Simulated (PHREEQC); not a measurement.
PHREEQC input (ion-association model, wateq4f.dat):

```
SOLUTION_MASTER_SPECIES
  Tma  Tma+  0  Tma  74.145  # tetramethylammonium, taken as a free cation
SOLUTION_SPECIES
  Tma+ = Tma+
    -log_k 0
    -gamma 4.0 0
  PO4-3 + 3H+ = H3PO4  # constants of phreeqc.dat
    -log_k 21.721
    -delta_h -10.1 kJ
SOLUTION 1
  temp 78
  units mol/kgw
  pH 7 charge
  S(-2) 0.021
  P 0.0031
  N(-3) 0.0062
  Tma 0.0099
END
```

Output (species under 1e-10 mol/kgw left out):

```
Initial solution 1.

-----------------------------Solution composition------------------------------

	Elements           Molality       Moles

	N(-3)             6.200e-03   6.200e-03
	P                 3.100e-03   3.100e-03
	S(-2)             2.100e-02   2.100e-02
	Tma               9.900e-03   9.900e-03

----------------------------Description of solution----------------------------

                                       pH  =   6.584      Charge balance
                                       pe  =   4.000
                        Activity of water  =   0.999
                 Ionic strength (mol/kgw)  =   1.682e-02
                       Mass of water (kg)  =   1.000e+00
                 Total alkalinity (eq/kg)  =   1.300e-02
                       Temperature (°C)  =  78.00
                  Electrical balance (eq)  =  -1.881e-11
 Percent error, 100*(Cat-|An|)/(Cat+|An|)  =  -0.00
                               Iterations  =   4
                                  Total H  = 1.110724e+02
                                  Total O  = 5.551862e+01

----------------------------Distribution of species----------------------------

                                               Log       Log       Log    mole V
   Species          Molality    Activity  Molality  Activity     Gamma  cm³/mol

   OH-             9.944e-07   8.583e-07    -6.002    -6.066    -0.064     (0)
   H+              2.940e-07   2.603e-07    -6.532    -6.584    -0.053      0.00
   H2O             5.551e+01   9.993e-01     1.744    -0.000     0.000     18.52
N(-3)         6.200e-03
   NH4+            5.936e-03   5.141e-03    -2.227    -2.289    -0.062     (0)
   NH3             2.642e-04   2.642e-04    -3.578    -3.578     0.000     (0)
P             3.100e-03
   H2PO4-          2.113e-03   1.842e-03    -2.675    -2.735    -0.060     (0)
   HPO4-2          9.868e-04   5.653e-04    -3.006    -3.248    -0.242     (0)
   H3PO4           1.203e-07   1.207e-07    -6.920    -6.918     0.002     (0)
   PO4-3           8.426e-09   2.406e-09    -8.074    -8.619    -0.544     (0)
S(-2)         2.100e-02
   HS-             1.175e-02   1.014e-02    -1.930    -1.994    -0.064     (0)
   H2S             9.252e-03   9.288e-03    -2.034    -2.032     0.002     (0)
   S-2             1.791e-07   1.026e-07    -6.747    -6.989    -0.242     (0)
Tma           9.900e-03
   Tma+            9.900e-03   8.568e-03    -2.004    -2.067    -0.063     (0)

------------------------------Saturation indices-------------------------------

  Phase               SI** log IAP   log K(351 K,   1 atm)

  H2(g)           -21.17    -24.51   -3.34  H2
  H2O(g)           -0.35     -0.00    0.35  H2O
  H2S(g)           -0.53     -2.03   -1.50  H2S
  NH3(g)           -4.44     -3.58    0.87  NH3
  O2(g)           -25.73    -28.83   -3.10  O2
  Sulfur           15.16      1.01  -14.15  S

**For a gas, SI = log10(fugacity). Fugacity = pressure * phi / 1 atm.
  For ideal gases, phi = 1.
```

This is a speciation only: nothing precipitates in the calculation. (CH3)4N+ isn't in the database: it is added as a free cation with an ion size of 4 Å. H3PO4, which wateq4f.dat lacks, is added to it with the constant of phreeqc.dat. Away from 25 °C the constants follow the database's enthalpies or fits; those with neither stay at their 25 °C values. The polysulfide entries of wateq4f.dat were taken out for this run. Rows of some solids may be left out of the saturation table. The pe isn't typed and stays at its default of 4, so the indices of metals, sulfur and redox gases mean little. Solids whose constants lack an enthalpy keep their 25 °C log K in the table.
